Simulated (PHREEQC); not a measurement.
PHREEQC input (ion-association model, wateq4f.dat):

```
SOLUTION_MASTER_SPECIES
  Tma  Tma+  0  Tma  74.145  # tetramethylammonium, taken as a free cation
SOLUTION_SPECIES
  Tma+ = Tma+
    -log_k 0
    -gamma 4.0 0
SOLUTION 1
  temp 20
  units mol/kgw
  pH 7 charge
  N(-3) 0.4
  Si 0.0011
  Na 0.0022
  Cl 0.00032
  Tma 0.00032
END
```

Output:

```
Initial solution 1.

-----------------------------Solution composition------------------------------

	Elements           Molality       Moles

	Cl                3.200e-04   3.200e-04
	N(-3)             4.000e-01   4.000e-01
	Na                2.200e-03   2.200e-03
	Si                1.100e-03   1.100e-03
	Tma               3.200e-04   3.200e-04

----------------------------Description of solution----------------------------

                                       pH  =  11.669      Charge balance
                                       pe  =   4.000
                        Activity of water  =   0.993
                 Ionic strength (mol/kgw)  =   4.856e-03
                       Mass of water (kg)  =   1.000e+00
                 Total alkalinity (eq/kg)  =   4.022e-01
                       Temperature (°C)  =  20.00
                  Electrical balance (eq)  =   1.506e-15
 Percent error, 100*(Cat-|An|)/(Cat+|An|)  =   0.00
                               Iterations  =  10
                                  Total H  = 1.122214e+02
                                  Total O  = 5.551401e+01

----------------------------Distribution of species----------------------------

                                               Log       Log       Log    mole V
   Species          Molality    Activity  Molality  Activity     Gamma  cm³/mol

   OH-             3.393e-03   3.148e-03    -2.469    -2.502    -0.033     (0)
   H+              2.291e-12   2.142e-12   -11.640   -11.669    -0.029      0.00
   H2O             5.551e+01   9.931e-01     1.744    -0.003     0.000     18.05
Cl            3.200e-04
   Cl-             3.200e-04   2.969e-04    -3.495    -3.527    -0.033     (0)
H(0)          6.825e-35
   H2              3.413e-35   3.417e-35   -34.467   -34.466     0.000     (0)
N(-3)         4.000e-01
   NH3             3.977e-01   3.977e-01    -0.400    -0.400     0.000     (0)
   NH4+            2.306e-03   2.141e-03    -2.637    -2.669    -0.032     (0)
Na            2.200e-03
   Na+             2.200e-03   2.044e-03    -2.658    -2.690    -0.032     (0)
O(0)          1.608e-25
   O2              8.038e-26   8.047e-26   -25.095   -25.094     0.000     (0)
Si            1.100e-03
   H3SiO4-         1.053e-03   9.779e-04    -2.977    -3.010    -0.032     (0)
   H2SiO4-2        2.965e-05   2.221e-05    -4.528    -4.654    -0.125     (0)
   H4SiO4          1.698e-05   1.700e-05    -4.770    -4.770     0.000     (0)
Tma           3.200e-04
   Tma+            3.200e-04   2.971e-04    -3.495    -3.527    -0.032     (0)

------------------------------Saturation indices-------------------------------

  Phase               SI** log IAP   log K(293 K,   1 atm)

  Chalcedony       -1.15     -4.76   -3.61  SiO2
  Cristobalite     -1.11     -4.76   -3.66  SiO2
  H2(g)           -31.34    -34.47   -3.13  H2
  H2O(g)           -1.64     -0.00    1.64  H2O
  Halite           -7.79     -6.22    1.57  NaCl
  NH3(g)           -2.27     -0.40    1.87  NH3
  O2(g)           -22.24    -25.09   -2.85  O2
  Quartz           -0.71     -4.76   -4.06  SiO2
  Silicagel        -1.69     -4.76   -3.07  SiO2
  SiO2(a)          -2.01     -4.76   -2.75  SiO2

**For a gas, SI = log10(fugacity). Fugacity = pressure * phi / 1 atm.
  For ideal gases, phi = 1.
```

This is a speciation only: nothing precipitates in the calculation. Complexes and solids missing from the database can't appear. (CH3)4N+ isn't in the database: it is added as a free cation with an ion size of 4 Å. Rows of some solids may be left out of the saturation table. The pe isn't typed and stays at its default of 4, so the indices of metals, sulfur and redox gases mean little.
